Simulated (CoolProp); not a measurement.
The fluid at 293.15 K and 0.0451 MPa (gas) is heated at constant pressure to 320.2 K. The same conditions are run with several fluids, on thermodynamics alone (safety and materials aside).

The numbers come from the reference Helmholtz-energy equation of state of each fluid (R227EA: Lemmon 2016; R1123: Akasaka 2020; R13: Platzer 1990; R125: Lemmon 2005; ethane: Bücker 2006) in CoolProp. The equations of Platzer and Polt are older, rougher fits.

```tsv
fluid	heat (kJ/kg)	final density (kg/m³)
R227EA	22.1	2.91
R1123	23.3	1.39
R13	17.6	1.78
R125	21.7	2.04
ethane	48.3	0.511
```
